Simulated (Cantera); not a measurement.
An adiabatic, constant-pressure homogeneous reactor starts with C2H4 : O2 : N2 = 1 : 3.12 : 11.8 (molar parts), at 1275 K and 0.987 atm.

Computed with Cantera and GRI-Mech 3.0 (53 species, 325 reactions). GRI-Mech 3.0 was tuned for natural gas; its chemistry of ethylene as a main component is partial and can be far from experiment.

Problem. Predict: time of steepest temperature rise; temperature at 0.700 s; equilibrium temperature; x(O2) at 0.700 s; x(CO) at 0.700 s; x(H2) at 0.700 s; x(NO2) at 0.700 s; x(NO) at 0.700 s; x(OH) at 0.700 s.

Solution. time of steepest temperature rise: 0.141 ms
temperature at 0.700 s: 2721 K
equilibrium temperature: 2721 K
x(O2) at 0.700 s: 0.0255 (gas-phase equilibrium 0.0255)
x(CO) at 0.700 s: 0.0487 (gas-phase equilibrium 0.0487)
x(H2) at 0.700 s: 0.00996 (gas-phase equilibrium 0.00996)
x(NO2) at 0.700 s: 2.72e-6 (gas-phase equilibrium 2.72e-6)
x(NO) at 0.700 s: 0.0109 (gas-phase equilibrium 0.0109)
x(OH) at 0.700 s: 0.0161 (gas-phase equilibrium 0.0161)
